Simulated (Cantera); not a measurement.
**Counterflow diffusion flame**

A counterflow diffusion flame at 100000 Pa, nozzles 20 mm apart: fuel side 100 % C2H6 at 498 K, oxidiser side 19.0 % O2, 81.0 % N2 at 675 K, fuel mass flux 0.97 times the oxidiser's; mixture-averaged transport, no radiation.

Cantera simulation using GRI-Mech 3.0 (53 species, 325 reactions); the numbers are that mechanism's predictions, not measurements. GRI-Mech 3.0 has no aromatics or soot, which form on the fuel side of real flames. The maximum strain rate includes the flame's own expansion and is several times the mean.

```json
[
 {"oxidiser flux (kg/m²/s)": "0.25", "max strain (1/s)": "230", "mean strain (1/s)": "41.1", "T max (K)": "2097", "peak x OH": "0.00787", "peak x H": "0.00480", "peak x NO": "0.000275", "peak x CO": "0.0611", "peak x C2H2": "0.0415"},
 {"oxidiser flux (kg/m²/s)": "0.34", "max strain (1/s)": "305", "mean strain (1/s)": "55.9", "T max (K)": "2078", "peak x OH": "0.00786", "peak x H": "0.00509", "peak x NO": "0.000259", "peak x CO": "0.0607", "peak x C2H2": "0.0399"},
 {"oxidiser flux (kg/m²/s)": "0.46", "max strain (1/s)": "403", "mean strain (1/s)": "75.6", "T max (K)": "2061", "peak x OH": "0.00784", "peak x H": "0.00539", "peak x NO": "0.000242", "peak x CO": "0.0606", "peak x C2H2": "0.0383"},
 {"oxidiser flux (kg/m²/s)": "0.62", "max strain (1/s)": "530", "mean strain (1/s)": "102", "T max (K)": "2045", "peak x OH": "0.00781", "peak x H": "0.00569", "peak x NO": "0.000224", "peak x CO": "0.0606", "peak x C2H2": "0.0367"},
 {"oxidiser flux (kg/m²/s)": "0.85", "max strain (1/s)": "706", "mean strain (1/s)": "140", "T max (K)": "2027", "peak x OH": "0.00770", "peak x H": "0.00597", "peak x NO": "0.000203", "peak x CO": "0.0606", "peak x C2H2": "0.0349"},
 {"oxidiser flux (kg/m²/s)": "1.1", "max strain (1/s)": "894", "mean strain (1/s)": "181", "T max (K)": "2010", "peak x OH": "0.00757", "peak x H": "0.00617", "peak x NO": "0.000183", "peak x CO": "0.0607", "peak x C2H2": "0.0332"},
 {"oxidiser flux (kg/m²/s)": "1.6", "max strain (1/s)": "1250", "mean strain (1/s)": "263", "T max (K)": "1984", "peak x OH": "0.00726", "peak x H": "0.00638", "peak x NO": "0.000151", "peak x CO": "0.0611", "peak x C2H2": "0.0304"}
]
```
x: mole fraction; the columns are a selection and need not sum to one.
